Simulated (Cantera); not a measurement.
**Reactions in the system Cs-H-O**

Cantera with NASA thermochemical tables; ideal gases at 1 bar, condensed phases pure. Values are per mole of reaction as written; species without (g) are pure solids or liquids, kept so even where they would boil at 1 bar.

6 Cs(g) + 2 O3(g) + 3 H2(g) → 6 CsOH

```json
[
 {"T (K)": "823", "ΔH° (kJ)": "-3083.9", "ΔS° (J/K)": "-1027.1", "ΔG° (kJ)": "-2238.6", "log10 K": "142.08"},
 {"T (K)": "923", "ΔH° (kJ)": "-3067.3", "ΔS° (J/K)": "-1008.1", "ΔG° (kJ)": "-2136.9", "log10 K": "120.93"},
 {"T (K)": "1023", "ΔH° (kJ)": "-3051.0", "ΔS° (J/K)": "-991.3", "ΔG° (kJ)": "-2036.9", "log10 K": "104.00"},
 {"T (K)": "1123", "ΔH° (kJ)": "-3034.8", "ΔS° (J/K)": "-976.1", "ΔG° (kJ)": "-1938.6", "log10 K": "90.17"},
 {"T (K)": "1223", "ΔH° (kJ)": "-3018.6", "ΔS° (J/K)": "-962.3", "ΔG° (kJ)": "-1841.7", "log10 K": "78.66"},
 {"T (K)": "1323", "ΔH° (kJ)": "-3002.6", "ΔS° (J/K)": "-949.7", "ΔG° (kJ)": "-1746.1", "log10 K": "68.94"},
 {"T (K)": "1423", "ΔH° (kJ)": "-2986.8", "ΔS° (J/K)": "-938.3", "ΔG° (kJ)": "-1651.7", "log10 K": "60.63"},
 {"T (K)": "1523", "ΔH° (kJ)": "-2971.4", "ΔS° (J/K)": "-927.8", "ΔG° (kJ)": "-1558.4", "log10 K": "53.45"}
]
```
